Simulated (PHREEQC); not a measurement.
1.5 mol of Quartz (SiO2) reacts with 1 kg of water at 25 °C by the database's rate law, with 0.87 m² per mol, salt factor 1. Oxygen alone is held at its pressure in air (log pO2 = -0.68). CO2 from the air is kept out. No other solid was allowed to form.

Base run: PHREEQC, ion-association model, phreeqc.dat. Each further column changes one thing. The table gives dissolved Si (mol/kgw).

```tsv
time (s)	base	surface area ten times larger	temperature from 25 to 40 °C
300000	7.95e-9	7.95e-8	4.53e-8
475000	1.26e-8	1.26e-7	___
754000	2.00e-8	2.00e-7	1.14e-7
1190000	3.16e-8	3.15e-7	___
3000000	7.95e-8	7.92e-7	___
4750000	1.26e-7	1.25e-6	7.15e-7
7540000	2.00e-7	1.98e-6	1.13e-6
1.19e7	3.15e-7	3.11e-6	1.79e-6
1.89e7	5.00e-7	4.89e-6	2.83e-6
3.00e7	7.92e-7	7.66e-6	4.47e-6
7.54e7	1.98e-6	1.82e-5	1.10e-5
1.19e8	3.11e-6	2.72e-5	___
1.89e8	4.89e-6	___	___
3.00e8	7.66e-6	___	3.97e-5
```

### Question
Fill in the missing entries.

### Answer

- 475000, temperature from 25 to 40 °C: 7.17e-8
- 1190000, temperature from 25 to 40 °C: 1.79e-7
- 3000000, temperature from 25 to 40 °C: 4.52e-7
- 1.19e8, temperature from 25 to 40 °C: 1.70e-5
- 1.89e8, surface area ten times larger: 3.98e-5
- 1.89e8, temperature from 25 to 40 °C: 2.63e-5
- 3.00e8, surface area ten times larger: 5.57e-5

 Away from 25 °C the constants follow the database's enthalpies or fits; those with neither stay at their 25 °C values.
